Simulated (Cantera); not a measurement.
Input: 1 mol CCl₄, 0.22 mol HCl, equilibrated at 2400 K and 0.133 bar.

These are equilibrium values from Cantera (NASA tables, ideal gas, pure condensed phases), not measurements of a reactor. Candidate condensed phases: C, C₆H₆, C₇H₈, C₈H₁₈; 91 gas species. Rates play no part.

Base state: Cl 0.930, HCl 0.0529, Cl₂ 0.0165, C₂Cl₂ 8.95e-5, H 7.70e-5, CCl₂ 1.10e-5 (mole fractions); condensed: C(graphite).

Task: What changes in the equilibrium state with this change: temperature from 2400 K to 2923.15 K?

Result: 
```json
[
 {"species": "Cl", "before": "0.930", "after": "0.945"},
 {"species": "HCl", "before": "0.0529", "after": "0.0476"},
 {"species": "H", "before": "7.70e-5", "after": "0.00397"},
 {"species": "Cl₂", "before": "0.0165", "after": "0.00170"},
 {"species": "C₅", "before": "1.39e-9", "after": "1.45e-5"},
 {"species": "C₂", "before": "6.65e-8", "after": "0.000101"},
 {"species": "C(graphite), mol", "before": "0.999", "after": "0.984"}
]
```
The tables' values for CCl are old estimates; treat these amounts as uncertain.

Task: What changes in the equilibrium state with this change: 0.14 mol HF added?

Result: 
```
species            before    after
----------------  -------  -------
Cl                  0.930    0.899
HCl                0.0529   0.0525
HF                      0   0.0313
F                       0  0.00120
Cl₂                0.0165   0.0154
CF₂                     0  4.49e-5
ClF                     0  3.45e-5
CF                      0  2.83e-5
C₂Cl₂             8.95e-5  8.36e-5
CCl₂              1.10e-5  1.03e-5
C(graphite), mol    0.999    0.999
```
